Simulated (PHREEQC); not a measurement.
Predominance of Fe at 25 °C: total Fe 5e-05 mol/kgw, in an inert sodium salt; pH is set by adding NaOH or an inert acid, and the ionic strength runs from 0.0012 to 0.14 mol/kgw over the map. No CO2 enters from the air. The second axis is pe, inside the stability field of water, with full redox equilibrium. Solids allowed: Hematite, Magnetite. Others were left out.  Each point names the form that holds most of the Fe.

The numbers come from PHREEQC with the ion-association model, wateq4f.dat.

Task: Which form predominates at each of these points? (1) pH 1, pe 9.5 (Eh 0.56 V); (2) pH 6, pe 3.5 (Eh 0.21 V); (3) pH 13, pe -11.5 (Eh -0.68 V); (4) pH 13, pe 2 (Eh 0.12 V); (5) pH 1, pe 3.5 (Eh 0.21 V).

Result: (1) Fe+2; (2) Hematite (solid); (3) Magnetite (solid); (4) Hematite (solid); (5) Fe+2.

Phases and species missing from the database can't appear, and slow reactions may keep a real system off this map.  Solid Fe(OH)2 and iron metal are not in the database.
